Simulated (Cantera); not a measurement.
A freely propagating, adiabatic, planar premixed flame of 6.70 % C2H6, 19.6 % O2, 73.7 % N2, unburnt at 575 K and 650000 Pa; mixture-averaged transport, grid criteria slope 0.08 and curve 0.16, no radiation.

Cantera simulation using GRI-Mech 3.0 (53 species, 325 reactions); the numbers are that mechanism's predictions, not measurements. Burning velocities carry a grid error of a few per cent, more on coarse grids.

x: mole fraction of selected species; z is measured from the peak of heat release.

```tsv
z (mm)	T (K)	u (m/s)	x C2H6	x O2	x CO	x OH	x C2H4	x O
-0.190	576	0.805	0.0669	0.195	1.94e-5	<1e-8	1.53e-6	<1e-8
-0.127	579	0.813	0.0666	0.194	0.000139	<1e-8	1.39e-5	<1e-8
-0.0950	593	0.835	0.0662	0.192	0.000610	<1e-8	7.69e-5	<1e-8
-0.0633	677	0.965	0.0635	0.183	0.00381	<1e-8	0.000672	<1e-8
-0.0317	1111	1.63	0.0426	0.139	0.0233	1.11e-5	0.00549	[?]
-0.0158	1534	2.31	0.0164	0.0924	0.0465	0.000183	0.00842	[?]
0	1927	2.95	0.000894	0.0452	0.0698	0.00155	0.00317	[?]
0.0158	2119	3.24	3.33e-6	0.0187	0.0735	0.00421	0.000163	[?]
0.0317	2187	3.33	<1e-8	0.00869	0.0671	0.00569	2.95e-6	[?]
0.0633	2246	3.40	<1e-8	0.00371	0.0590	0.00573	<1e-8	[?]
0.127	2302	3.48	<1e-8	0.00182	0.0555	0.00454	<1e-8	[?]
0.253	2344	3.53	<1e-8	0.000805	0.0546	0.00311	<1e-8	[?]
0.507	2369	3.56	<1e-8	0.000307	0.0542	0.00197	<1e-8	[?]
```

Task: What belongs in the gaps?

Result: 
- -0.0317, x O: 1.02e-6
- -0.0158, x O: 3.73e-5
- 0, x O: 0.000369
- 0.0158, x O: 0.000943
- 0.0317, x O: 0.00121
- 0.0633, x O: 0.000993
- 0.127, x O: 0.000550
- 0.253, x O: 0.000237
- 0.507, x O: 8.96e-5
